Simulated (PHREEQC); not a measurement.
Predominance of As at 25 °C: total As 0.0005 mol/kgw, C(4) 0.00044, in an inert sodium salt; pH is set by adding NaOH or an inert acid, and the ionic strength runs from 0.0038 to 0.14 mol/kgw over the map. No CO2 enters from the air. The second axis is pe, inside the stability field of water, with full redox equilibrium; C(-4) is shut off. The run lets Arsenolite, As_native precipitate or redissolve, and no other solid.  Each point names the form that holds most of the As.

Model: ion-association model, wateq4f.dat, run in PHREEQC.

Q: Which form predominates at each of these points? (1) pH 2, pe 5 (Eh 0.30 V); (2) pH 9, pe 6.5 (Eh 0.38 V); (3) pH 4, pe 2 (Eh 0.12 V); (4) pH 13, pe -7 (Eh -0.41 V); (5) pH 5, pe 14 (Eh 0.83 V); (6) pH 13, pe -2.5 (Eh -0.15 V).

A: (1) H3AsO3 (aq); (2) HAsO4-2; (3) H3AsO3 (aq); (4) AsO4-3; (5) H2AsO4-; (6) AsO4-3.

Phases and species missing from the database can't appear, and slow reactions may keep a real system off this map.
